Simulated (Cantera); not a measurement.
An adiabatic, constant-volume homogeneous reactor starts with CH4 : O2 : N2 = 1 : 3.33 : 12.5 (molar parts), at 1100 K and 6230 Torr. Integrator tolerance rtol = 1e-08.

Cantera simulation using GRI-Mech 3.0 (53 species, 325 reactions); the numbers are that mechanism's predictions, not measurements.

| quantity | before | after |
|---|---|---|
| time of steepest temperature rise | 17.1 ms | 3.25 ms |
| temperature at 0.100 s | 2552 K | 2630 K |
| equilibrium temperature | 2552 K | 2630 K |
| x(CH4) at 0.100 s | <1e-12 (gas-phase equilibrium <1e-12) | <1e-12 (gas-phase equilibrium <1e-12) |
| x(O2) at 0.100 s | 0.0710 (gas-phase equilibrium 0.0710) | 0.0700 (gas-phase equilibrium 0.0700) |
| x(H2) at 0.100 s | 0.000748 (gas-phase equilibrium 0.000748) | 0.00110 (gas-phase equilibrium 0.00110) |
| x(H2O2) at 0.100 s | 1.05e-6 (gas-phase equilibrium 1.05e-6) | 1.16e-6 (gas-phase equilibrium 1.16e-6) |
| x(CH2CO) at 0.100 s | <1e-12 (gas-phase equilibrium <1e-12) | <1e-12 (gas-phase equilibrium <1e-12) |
| x(NO) at 0.100 s | 0.0142 (gas-phase equilibrium 0.0142) | 0.0160 (gas-phase equilibrium 0.0160) |

Problem. Which change was made?
A. initial temperature 1100 to 1225 K
B. N2 12.5 to 25 parts
C. initial temperature 1100 to 998 K
D. initial temperature 1100 to 975 K

Solution. A, initial temperature 1100 to 1225 K
